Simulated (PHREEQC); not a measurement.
PHREEQC input (ion-association model, phreeqc.dat):

```
SOLUTION 1
  temp 25
  units mol/kgw
  pH 7 charge
  N(-3) 0.0012
  Cl 0.0017
  Na 0.0017
END
```

Output:

```
Initial solution 1.

-----------------------------Solution composition------------------------------

	Elements           Molality       Moles

	Cl                1.700e-03   1.700e-03
	N(-3)             1.200e-03   1.200e-03
	Na                1.700e-03   1.700e-03

----------------------------Description of solution----------------------------

                                       pH  =  10.132      Charge balance
                                       pe  =   4.000
    Specific Conductance (µS/cm,  25°C)  = 245
                        Density (g/cm³)  =   0.99711
                               Volume (L)  =   1.00302
                        Activity of water  =   1.000
                 Ionic strength (mol/kgw)  =   1.844e-03
                       Mass of water (kg)  =   1.000e+00
                 Total alkalinity (eq/kg)  =   1.200e-03
                       Temperature (°C)  =  25.00
                  Electrical balance (eq)  =  -2.370e-12
 Percent error, 100*(Cat-|An|)/(Cat+|An|)  =  -0.00
                               Iterations  =   6
                                  Total H  = 1.110163e+02
                                  Total O  = 5.550636e+01

----------------------------Distribution of species----------------------------

                                               Log       Log       Log    mole V
   Species          Molality    Activity  Molality  Activity     Gamma  cm³/mol

   OH-             1.438e-04   1.370e-04    -3.842    -3.863    -0.021     -4.10
   H+              7.724e-11   7.386e-11   -10.112   -10.132    -0.019      0.00
   H2O             5.551e+01   9.999e-01     1.744    -0.000     0.000     18.07
Cl            1.700e-03
   Cl-             1.700e-03   1.620e-03    -2.770    -2.790    -0.021     18.09
H(0)          7.720e-32
   H2              3.860e-32   3.862e-32   -31.413   -31.413     0.000     28.61
N(-3)         1.200e-03
   NH3             1.056e-03   1.057e-03    -2.976    -2.976     0.000     24.42
   NH4+            1.438e-04   1.369e-04    -3.842    -3.863    -0.021     17.97
Na            1.700e-03
   Na+             1.700e-03   1.621e-03    -2.770    -2.790    -0.021     -1.46
   NaOH            2.221e-17   2.222e-17   -16.653   -16.653     0.000     (0)
O(0)          5.588e-30
   O2              2.794e-30   2.795e-30   -29.554   -29.554     0.000     30.40

------------------------------Saturation indices-------------------------------

  Phase               SI** log IAP   log K(298 K,   1 atm)

  H2(g)           -28.31    -31.41   -3.10  H2
  H2O(g)           -1.50     -0.00    1.50  H2O
  Halite           -7.15     -5.58    1.57  NaCl
  NH3(g)           -4.77     -2.98    1.80  NH3
  O2(g)           -26.66    -29.55   -2.89  O2

**For a gas, SI = log10(fugacity). Fugacity = pressure * phi / 1 atm.
  For ideal gases, phi = 1.
```

No solid was allowed to form. Rows of some solids may be left out of the saturation table. The pe isn't typed and stays at its default of 4, so the indices of metals, sulfur and redox gases mean little.
